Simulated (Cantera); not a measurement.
**Thermodynamics of silicon carbide growth, feed SiCl4 + CH4 + H2**

Feed: 1 mol SiCl4, 0.014 mol CH4, a varied amount of H2, at 4.80 mbar.

Method: chemical equilibrium by Gibbs-energy minimisation in Cantera with the NASA 1993 tables (ideal gas, pure condensed phases). Candidate condensed phases: C, C6H6, C7H8, C8H18, Si, SiC; 109 gas species. Mutual solubility and eutectic melting of coexisting phases are not modelled. The tables' values for SiCl3 are old estimates. Rates play no part.

Question: Map the stable condensed phases over T = 1423, 1498, 1573, 1648, 1723, 1798, 1873, 1948, 2023, 2098, 2173 K and n(H2) in mol = 31, 56, 100, 180, 340, 610, 1100.

Answer: 
```
T in K \ n(H2) in mol
           31   56  100  180  340  610 1100
   2173     A    A    A    A    A    A    A
   2098     A    A    A    A    A    A    A
   2023     B    A    A    A    A    A    A
   1948     C    C    C    A    A    A    A
   1873     C    C    C    C    C    B    A
   1798     C    C    C    C    C    C    C
   1723     C    C    C    C    C    C    C
   1648     C    C    C    C    C    C    C
   1573     C    C    C    C    C    C    C
   1498     C    C    C    C    C    C    C
   1423     C    C    C    C    C    C    C
```
A: gas only; B: SiC; C: Si + SiC.
